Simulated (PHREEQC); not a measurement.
Part of a PHREEQC output (ion-association model, wateq4f.dat) (species under 1e-09 mol/kgw left out):

```
Initial solution 1.

-----------------------------Solution composition------------------------------

	Elements           Molality       Moles

	Al                3.600e-03   3.600e-03
	B                 4.800e-04   4.800e-04
	Ca                2.600e-04   2.600e-04
	Cl                1.080e-02   1.080e-02
	Cu(2)             2.400e-04   2.400e-04
	F                 1.920e-03   1.920e-03
	S(6)              2.600e-04   2.600e-04

----------------------------Description of solution----------------------------

                                       pH  =   2.892      Charge balance
                                       pe  =   4.000
                        Activity of water  =   1.000
                 Ionic strength (mol/kgw)  =   1.828e-02
                       Mass of water (kg)  =   1.000e+00
                 Total alkalinity (eq/kg)  =  -1.440e-03
                       Temperature (°C)  =  20.00
                  Electrical balance (eq)  =  -1.219e-14
 Percent error, 100*(Cat-|An|)/(Cat+|An|)  =  -0.00
                               Iterations  =  17
                                  Total H  = 1.110153e+02
                                  Total O  = 5.550870e+01

----------------------------Distribution of species----------------------------

                                               Log       Log       Log    mole V
   Species          Molality    Activity  Molality  Activity     Gamma  cm³/mol

   H+              1.437e-03   1.284e-03    -2.843    -2.892    -0.049      0.00
   H2O             5.551e+01   9.997e-01     1.744    -0.000     0.000     18.05
Al            3.600e-03
   AlF+2           1.715e-03   1.032e-03    -2.766    -2.986    -0.221     (0)
   Al+3            1.642e-03   5.963e-04    -2.785    -3.225    -0.440     (0)
   AlSO4+          1.347e-04   1.182e-04    -3.871    -3.928    -0.057     (0)
   AlF2+           1.020e-04   8.981e-05    -3.991    -4.047    -0.055     (0)
   AlOH+2          5.520e-06   3.320e-06    -5.258    -5.479    -0.221     (0)
   Al(SO4)2-       2.785e-07   2.442e-07    -6.555    -6.612    -0.057     (0)
   AlF3            1.998e-07   2.006e-07    -6.699    -6.698     0.002     (0)
   AlHSO4+2        2.192e-08   1.291e-08    -7.659    -7.889    -0.230     (0)
   Al(OH)2+        1.468e-08   1.293e-08    -7.833    -7.888    -0.055     (0)
B             4.800e-04
   H3BO3           4.800e-04   4.820e-04    -3.319    -3.317     0.002     (0)
Ca            2.600e-04
   Ca+2            2.580e-04   1.551e-04    -3.588    -3.809    -0.221     (0)
   CaSO4           1.967e-06   1.976e-06    -5.706    -5.704     0.002     (0)
   CaHSO4+         1.598e-08   1.400e-08    -7.796    -7.854    -0.057     (0)
Cl            1.080e-02
   Cl-             1.080e-02   9.427e-03    -1.967    -2.026    -0.059     (0)
   CuCl+           3.229e-06   2.825e-06    -5.491    -5.549    -0.058     (0)
   CuCl2           1.348e-08   1.354e-08    -7.870    -7.869     0.002     (0)
Cu(2)         2.400e-04
   Cu+2            2.349e-04   1.428e-04    -3.629    -3.845    -0.216     (0)
   CuCl+           3.229e-06   2.825e-06    -5.491    -5.549    -0.058     (0)
   CuSO4           1.876e-06   1.884e-06    -5.727    -5.725     0.002     (0)
   CuCl2           1.348e-08   1.354e-08    -7.870    -7.869     0.002     (0)
   CuOH+           1.271e-09   1.112e-09    -8.896    -8.954    -0.058     (0)
F             1.920e-03
   AlF+2           1.715e-03   1.032e-03    -2.766    -2.986    -0.221     (0)
   AlF2+           1.020e-04   8.981e-05    -3.991    -4.047    -0.055     (0)
   HF              3.128e-07   3.141e-07    -6.505    -6.503     0.002     (0)
   F-              2.044e-07   1.784e-07    -6.689    -6.749    -0.059     (0)
   AlF3            1.998e-07   2.006e-07    -6.699    -6.698     0.002     (0)
S(6)          2.600e-04
   AlSO4+          1.347e-04   1.182e-04    -3.871    -3.928    -0.057     (0)
   SO4-2           1.123e-04   6.693e-05    -3.950    -4.174    -0.225     (0)
   HSO4-           8.560e-06   7.507e-06    -5.068    -5.125    -0.057     (0)
   CaSO4           1.967e-06   1.976e-06    -5.706    -5.704     0.002     (0)
   CuSO4           1.876e-06   1.884e-06    -5.727    -5.725     0.002     (0)
   Al(SO4)2-       2.785e-07   2.442e-07    -6.555    -6.612    -0.057     (0)
   AlHSO4+2        2.192e-08   1.291e-08    -7.659    -7.889    -0.230     (0)
   CaHSO4+         1.598e-08   1.400e-08    -7.796    -7.854    -0.057     (0)

------------------------------Saturation indices-------------------------------

  Phase               SI** log IAP   log K(293 K,   1 atm)

  Al(OH)3(a)       -5.68      5.45   11.13  Al(OH)3
  Antlerite       -12.43     -4.14    8.29  Cu3(OH)4SO4
  Atacamite        -8.62     -1.04    7.57  Cu2(OH)3Cl
  Basaluminite    -10.86     11.84   22.70  Al4(OH)10SO4
  Boehmite         -3.49      5.45    8.94  AlOOH
  Brochantite     -17.55     -2.21   15.34  Cu4(OH)6SO4
  Chalcanthite     -5.36     -8.02   -2.66  CuSO4:5H2O
  Cu(OH)2          -6.89      1.94    8.83  Cu(OH)2
  CuF2            -16.89    -17.34   -0.45  CuF2
  CuF2:2H2O       -12.84    -17.34   -4.50  CuF2:2H2O
  CuOCuSO4        -18.06     -6.08   11.97  CuO:CuSO4
  CuSO4           -11.26     -8.02    3.24  CuSO4
  Diaspore         -1.74      5.45    7.19  AlOOH
  Fluorite         -6.65    -17.31  -10.66  CaF2
  Gibbsite         -2.95      5.45    8.40  Al(OH)3
  Gypsum           -3.40     -7.98   -4.58  CaSO4:2H2O
  H2(g)           -13.78    -16.91   -3.13  H2
  H2O(g)           -1.64     -0.00    1.64  H2O
  Jurbanite        -1.28     -4.51   -3.23  AlOHSO4
  Langite         -19.49     -2.21   17.29  Cu4(OH)6SO4:H2O
  Melanothallite  -11.78     -7.90    3.88  CuCl2
  O2(g)           -57.34    -60.20   -2.85  O2
  Portlandite     -21.21      1.97   23.19  Ca(OH)2
  Tenorite         -5.87      1.94    7.81  CuO

**For a gas, SI = log10(fugacity). Fugacity = pressure * phi / 1 atm.
  For ideal gases, phi = 1.
```

### Question
What share of the Al does its main species hold, and what mean charge does dissolved Al carry?

### Answer
AlF+2 holds 48 % of the Al; over all its species the charge per Al is 2.39.

No solid was allowed to form. Species that the database lacks are ignored. Real BF4- forms and hydrolyses slowly; the run takes it at equilibrium. Fluoro complexes past AlF4- and FeF3 are missing from the database. Rows of some solids may be left out of the saturation table. The pe isn't typed and stays at its default of 4, so the indices of metals, sulfur and redox gases mean little.
